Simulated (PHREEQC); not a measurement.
K2CO3 is added in steps, without added water, to 1 kg of water holding 0.02 mol/kgw HF, 0.0012 mol/kgw NH4F and 2.3e-05 mol/kgw H4SiO4, at 25 °C. O2 is buffered at 0.21 atm. No CO2 enters from the air. The run lets Chalcedony precipitate or redissolve, and no other solid.

Base run: PHREEQC, ion-association model, wateq4f.dat. Each further column changes one thing. The table gives pH.

```json
[
 {"K2CO3 added (mol)": "0", "base": "2.55", "H4SiO4 replaced by H2SiF6 at the same molality": "2.55", "temperature from 25 to 60 °C": "2.69", "0.0081 mol/kgw CO2 added": "2.55", "no solid may form": "2.55"},
 {"K2CO3 added (mol)": "0.003", "base": "2.97", "H4SiO4 replaced by H2SiF6 at the same molality": "2.96", "temperature from 25 to 60 °C": "3.19", "0.0081 mol/kgw CO2 added": "2.97", "no solid may form": "2.97"},
 {"K2CO3 added (mol)": "0.005", "base": "3.25", "H4SiO4 replaced by H2SiF6 at the same molality": "3.25", "temperature from 25 to 60 °C": "3.50", "0.0081 mol/kgw CO2 added": "3.25", "no solid may form": "3.25"},
 {"K2CO3 added (mol)": "0.008", "base": "3.81", "H4SiO4 replaced by H2SiF6 at the same molality": "3.79", "temperature from 25 to 60 °C": "4.08", "0.0081 mol/kgw CO2 added": "3.80", "no solid may form": "3.81"},
 {"K2CO3 added (mol)": "0.011", "base": "5.65", "H4SiO4 replaced by H2SiF6 at the same molality": "5.62", "temperature from 25 to 60 °C": "5.61", "0.0081 mol/kgw CO2 added": "5.39", "no solid may form": "5.65"},
 {"K2CO3 added (mol)": "0.013", "base": "6.22", "H4SiO4 replaced by H2SiF6 at the same molality": "6.20", "temperature from 25 to 60 °C": "6.16", "0.0081 mol/kgw CO2 added": "5.89", "no solid may form": "6.22"},
 {"K2CO3 added (mol)": "0.016", "base": "6.76", "H4SiO4 replaced by H2SiF6 at the same molality": "6.74", "temperature from 25 to 60 °C": "6.69", "0.0081 mol/kgw CO2 added": "6.28", "no solid may form": "6.76"},
 {"K2CO3 added (mol)": "0.019", "base": "7.50", "H4SiO4 replaced by H2SiF6 at the same molality": "7.45", "temperature from 25 to 60 °C": "7.39", "0.0081 mol/kgw CO2 added": "6.57", "no solid may form": "7.50"},
 {"K2CO3 added (mol)": "0.021", "base": "8.71", "H4SiO4 replaced by H2SiF6 at the same molality": "8.65", "temperature from 25 to 60 °C": "8.33", "0.0081 mol/kgw CO2 added": "6.76", "no solid may form": "8.71"},
 {"K2CO3 added (mol)": "0.024", "base": "9.30", "H4SiO4 replaced by H2SiF6 at the same molality": "9.28", "temperature from 25 to 60 °C": "9.02", "0.0081 mol/kgw CO2 added": "7.10", "no solid may form": "9.30"},
 {"K2CO3 added (mol)": "0.027", "base": "9.54", "H4SiO4 replaced by H2SiF6 at the same molality": "9.53", "temperature from 25 to 60 °C": "9.29", "0.0081 mol/kgw CO2 added": "7.69", "no solid may form": "9.54"},
 {"K2CO3 added (mol)": "0.029", "base": "9.65", "H4SiO4 replaced by H2SiF6 at the same molality": "9.64", "temperature from 25 to 60 °C": "9.41", "0.0081 mol/kgw CO2 added": "8.49", "no solid may form": "9.65"},
 {"K2CO3 added (mol)": "0.032", "base": "9.77", "H4SiO4 replaced by H2SiF6 at the same molality": "9.76", "temperature from 25 to 60 °C": "9.53", "0.0081 mol/kgw CO2 added": "9.04", "no solid may form": "9.77"}
]
```

wateq4f.dat counts part of the HF as a dimer, H2F2, which phreeqc.dat doesn't know; its constant is uncertain. SiF6-2 is the database's only silicon fluoride. At this temperature some constants are extrapolated from 25 °C, and those without enthalpy data are left unchanged.
